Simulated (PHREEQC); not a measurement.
Part of a PHREEQC output (ion-association model, wateq4f.dat) (species under 1e-09 mol/kgw left out):

```
Initial solution 1.

-----------------------------Solution composition------------------------------

	Elements           Molality       Moles

	C(4)              1.500e-04   1.500e-04
	F                 2.150e-03   2.150e-03
	K                 1.500e-04   1.500e-04
	Na                2.500e-04   2.500e-04
	Si                2.900e-05   2.900e-05

----------------------------Description of solution----------------------------

                                       pH  =   3.230      Charge balance
                                       pe  =   4.000
                        Activity of water  =   1.000
                 Ionic strength (mol/kgw)  =   1.011e-03
                       Mass of water (kg)  =   1.000e+00
                 Total alkalinity (eq/kg)  =  -1.750e-03
                       Total CO2 (mol/kg)  =   1.500e-04
                       Temperature (°C)  =  40.00
                  Electrical balance (eq)  =  -6.166e-18
 Percent error, 100*(Cat-|An|)/(Cat+|An|)  =  -0.00
                               Iterations  =   8
                                  Total H  = 1.110143e+02
                                  Total O  = 5.550663e+01

----------------------------Distribution of species----------------------------

                                               Log       Log       Log    mole V
   Species          Molality    Activity  Molality  Activity     Gamma  cm³/mol

   H+              6.100e-04   5.890e-04    -3.215    -3.230    -0.015      0.00
   H2O             5.551e+01   9.999e-01     1.744    -0.000     0.000     18.16
C(4)          1.500e-04
   CO2             1.499e-04   1.499e-04    -3.824    -3.824     0.000     (0)
   HCO3-           1.331e-07   1.283e-07    -6.876    -6.892    -0.016     (0)
F             2.150e-03
   HF              1.127e-03   1.127e-03    -2.948    -2.948     0.000     (0)
   F-              1.002e-03   9.660e-04    -2.999    -3.015    -0.016     (0)
   HF2-            4.741e-06   4.569e-06    -5.324    -5.340    -0.016     (0)
   H2F2            1.897e-06   1.897e-06    -5.722    -5.722     0.000     (0)
   SiF6-2          1.276e-06   1.103e-06    -5.894    -5.958    -0.063     (0)
   NaF             1.339e-07   1.339e-07    -6.873    -6.873     0.000     (0)
K             1.500e-04
   K+              1.500e-04   1.446e-04    -3.824    -3.840    -0.016     (0)
Na            2.500e-04
   Na+             2.499e-04   2.409e-04    -3.602    -3.618    -0.016     (0)
   NaF             1.339e-07   1.339e-07    -6.873    -6.873     0.000     (0)
Si            2.900e-05
   H4SiO4          2.772e-05   2.773e-05    -4.557    -4.557     0.000     (0)
   SiF6-2          1.276e-06   1.103e-06    -5.894    -5.958    -0.063     (0)

------------------------------Saturation indices-------------------------------

  Phase               SI** log IAP   log K(313 K,   1 atm)

  Chalcedony       -1.17     -4.56   -3.39  SiO2
  CO2(g)           -2.20     -3.82   -1.62  CO2
  Cristobalite     -1.16     -4.56   -3.39  SiO2
  H2(g)           -14.46    -17.67   -3.21  H2
  H2O(g)           -1.14     -0.00    1.14  H2O
  Nahcolite       -10.09    -10.51   -0.42  NaHCO3
  Natron          -20.36    -21.12   -0.76  Na2CO3:10H2O
  O2(g)           -49.44    -52.43   -2.98  O2
  Quartz           -0.79     -4.56   -3.77  SiO2
  Silicagel        -1.69     -4.56   -2.86  SiO2
  SiO2(a)          -1.96     -4.56   -2.59  SiO2
  Thermonatrite   -21.15    -21.12    0.03  Na2CO3:H2O
  Trona           -30.20    -31.63   -1.43  NaHCO3:Na2CO3:2H2O

**For a gas, SI = log10(fugacity). Fugacity = pressure * phi / 1 atm.
  For ideal gases, phi = 1.
```

Question: What share of the F does its main species hold, and what mean charge does dissolved F carry?

Answer: HF holds 52 % of the F; over all its species the charge per F is -0.47.

This is a speciation only: nothing precipitates in the calculation. Constants without temperature data keep their 25 °C values here. SiF6-2 is the database's only silicon fluoride. Rows of some solids may be left out of the saturation table. The pe isn't typed and stays at its default of 4, so the indices of metals, sulfur and redox gases mean little. Solids whose constants lack an enthalpy keep their 25 °C log K in the table.
